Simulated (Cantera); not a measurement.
Mixture: C2H4 : O2 : N2 = 1 : 5.45 : 20.5 (molar parts), equivalence ratio 0.55, at 5.00 bar, adiabatic and at constant volume. Ignition delay is the time to a rise of 400 K.

Cantera simulation using GRI-Mech 3.0 (53 species, 325 reactions); the numbers are that mechanism's predictions, not measurements. GRI-Mech 3.0 was tuned for natural gas; its chemistry of ethylene as a main component is partial and can be far from experiment. Where the delays flatten at high temperature, the 400 K rule measures the pace of heat release, not the induction time.

Q: Predict: delay at 1225 K; delay at 1325 K; delay at 1425 K; delay at 1525 K; delay at 1625 K; apparent activation energy between 1575 and 1675 K.

A: 
```
Item                                                    Value
--------------------------------------------------  ---------
delay at 1225 K                                      0.372 ms
delay at 1325 K                                       45.5 µs
delay at 1425 K                                       15.9 µs
delay at 1525 K                                       8.62 µs
delay at 1625 K                                       5.53 µs
apparent activation energy between 1575 and 1675 K  86 kJ/mol
```
